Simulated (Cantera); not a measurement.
Input: 1 mol HMDSO, a varied amount of CO2, 1.6 mol H2, held at 51.8 Torr.

Method: chemical equilibrium by Gibbs-energy minimisation in Cantera with the NASA 1993 tables (ideal gas, pure condensed phases). Candidate condensed phases: C, C6H6, C7H8, C8H18, H2O, Si, SiC, SiO2; 123 gas species. The feed counts by its element totals alone. Mutual solubility and eutectic melting of coexisting phases are not modelled. The tables hold silica as quartz up to 1696 K and as liquid above; real silica turns to tridymite and cristobalite and melts near 1996 K. The numbers say what is thermodynamically allowed, not how fast it happens.

Stable condensed phases, one row left out:

```
T in K \ n(CO2) in mol
         0.41 0.58  0.8  1.1  1.6  2.2    3  4.3  5.9
   1623     A    A    A    A    A    A    A    B    B
   1523     A    A    A    A    A    A    A    B    C
   1423     C    C    C    C    C    D    D    D    D
   1223     C    C    C    C    D    D    D    D    D
   1123     C    C    C    C    D    D    D    D    D
   1023     C    C    C    C    D    D    D    D    D
    923     C    C    C    C    D    D    D    D    D
    823     C    C    C    C    D    D    D    D    D
```

A: C + SiC; B: SiC + SiO2; C: C + SiC + SiO2; D: C + SiO2.

Task: Give the row for 1323 K.

Result: 0.41: C + SiC + SiO2; 0.58: C + SiC + SiO2; 0.8: C + SiC + SiO2; 1.1: C + SiC + SiO2; 1.6: C + SiO2; 2.2: C + SiO2; 3: C + SiO2; 4.3: C + SiO2; 5.9: C + SiO2.
